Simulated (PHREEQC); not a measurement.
A solution holds 24 mmol/kgw HCl, 4.4 mmol/kgw MgSO4 and 14 mmol/kgw LiCl, at 25 °C. Closed to the air; pH follows from the charge balance.

All values are PHREEQC results (Pitzer model, pitzer.dat), not measurements.

Task: Give the saturation index SI = log(IAP/K) of Kieserite (MgSO4:H2O), Epsomite (MgSO4:7H2O), Hexahydrite (MgSO4:6H2O), before anything precipitates. Which could form?

Result: Kieserite -5.48; Epsomite -3.90; Hexahydrite -4.18. All of them are undersaturated. (pH 1.73.)

A positive SI says that a solid can form, not how fast.
